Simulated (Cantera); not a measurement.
What does this Cantera script print?

```python
import numpy as np
import cantera as ct

gas_names = """
    Electron C C+ C- CCL CCL2 CCL3 CCL4 C2 C2+ C2- C2CL2 C2CL4 C2CL6 C3 C4 C5 CL CL+ CL- CL2 Si Si+ SiC
    SiC2 SiCL SiCL2 SiCL3 SiCL4 Si2 Si2C Si3
""".split()
cond_names = """
    C(gr) Si(cr) Si(L) SiC(b)
""".split()


# ... load() reads the species with a 1 bar reference pressure and builds the phases ...
atoms = {
    'CCl4': {'C': 1, 'CL': 4},
    'Si': {'Si': 1},
}
top_T = {'C(gr)': 4500, 'SiC(b)': 3050}  # K; cautious upper limits of use, not melting points


# ... equilibrate(T, P, feed) seeds the gas with the atoms and calls Mixture.equilibrate('TP', solver="vcs", rtol=1e-11, max_steps=5000) ...
results = []
feed = {'CCl4': 1, 'Si': 0.21}  # mol
P = 1200  # Pa
for T in [2500, 2750, 3000, 3250, 3500, 3750, 4000, 4250, 4500, 4750, 5000]:
    mix = equilibrate(T, P, feed)
    results.append((T, P, feed, dict(zip(mix.species_names, mix.species_moles))))
    x = sorted(zip(gas.X, gas.species_names), reverse=True)
    print(f"T = {T:g} K  P = {P:g} Pa  gas = {mix.phase_moles(0):.4g} mol")
    print("   x: " + "  ".join(f"{s} {v:.3e}" for v, s in x if v > 0.001))
    print("   condensed (mol): " + ("  ".join(f"{mix.phase(i).name} {mix.phase_moles(i):.4g}"
          for i in range(1, mix.n_phases) if mix.phase_moles(i) > 1e-12) or "none"))
```

Result:

```
T = 2500 K  P = 1200 Pa  gas = 3.787 mol
   x: CL 9.436e-01  SiCL2 5.187e-02  SiCL3 1.889e-03  SiCL 1.128e-03
   condensed (mol): C(gr) 0.9986
T = 2750 K  P = 1200 Pa  gas = 3.951 mol
   x: CL 9.447e-01  SiCL2 3.029e-02  Si 1.124e-02  SiCL 5.696e-03  SiC2 5.574e-03  C3 1.406e-03
   condensed (mol): C(gr) 0.9364
T = 3000 K  P = 1200 Pa  gas = 4.321 mol
   x: CL 9.178e-01  C3 2.600e-02  Si 2.343e-02  SiC2 1.977e-02  C 4.224e-03  SiCL 2.813e-03  C2 2.641e-03  SiCL2 2.402e-03
   condensed (mol): C(gr) 0.4385
T = 3250 K  P = 1200 Pa  gas = 4.574 mol
   x: CL 8.729e-01  C3 4.986e-02  Si 3.186e-02  C 2.078e-02  SiC2 1.257e-02  C2 9.698e-03  SiCL 1.097e-03
   condensed (mol): none
T = 3500 K  P = 1200 Pa  gas = 4.743 mol
   x: CL 8.426e-01  C 6.060e-02  Si 3.911e-02  C3 3.574e-02  C2 1.635e-02  SiC2 4.457e-03
   condensed (mol): none
T = 3750 K  P = 1200 Pa  gas = 4.976 mol
   x: CL 8.035e-01  C 1.234e-01  Si 4.074e-02  C2 1.666e-02  C3 1.394e-02  SiC2 1.027e-03
   condensed (mol): none
T = 4000 K  P = 1200 Pa  gas = 5.137 mol
   x: CL 7.785e-01  C 1.687e-01  Si 4.030e-02  C2 9.126e-03  C3 2.418e-03
   condensed (mol): none
T = 4250 K  P = 1200 Pa  gas = 5.19 mol
   x: CL 7.706e-01  C 1.843e-01  Si 3.977e-02  C2 3.682e-03
   condensed (mol): none
T = 4500 K  P = 1200 Pa  gas = 5.208 mol
   x: CL 7.680e-01  C 1.889e-01  Si 3.912e-02  C2 1.474e-03  Si+ 1.165e-03  Electron 1.144e-03
   condensed (mol): none
T = 4750 K  P = 1200 Pa  gas = 5.217 mol
   x: CL 7.666e-01  C 1.904e-01  Si 3.811e-02  Si+ 2.120e-03  Electron 2.103e-03
   condensed (mol): none
T = 5000 K  P = 1200 Pa  gas = 5.227 mol
   x: CL 7.652e-01  C 1.907e-01  Si 3.655e-02  Si+ 3.617e-03  Electron 3.612e-03
   condensed (mol): none
```

These are equilibrium values from Cantera (NASA tables, ideal gas, pure condensed phases), not measurements of a reactor. The tables' values for SiCl, SiCl3, CCl are old estimates; treat these amounts as uncertain.
